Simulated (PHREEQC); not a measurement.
0.14 mol of Pyrite (FeS2) reacts with 1 kg of water holding 0.031 mol Na2SO4 at 25 °C by the database's rate law, with log area 1.2 (m² per mol), exponents 0.67, 0.5 (O2) and -0.11 (H+). Oxygen is held at 0.21 atm. No CO2 enters from the air. Solids allowed: Fe(OH)3(a). Others were left out.

Computed with PHREEQC (ion-association model, phreeqc.dat).

Predict pH, dissolved Fe (mol/kgw) at time (s) = 3980000, 6310000.


| time (s) | pH | dissolved Fe (mol/kgw) |
|---|---|---|
| 3980000 | 3.04 | 0.00211 |
| 6310000 | 2.87 | 0.00321 |

Complexes and solids missing from the database can't appear.
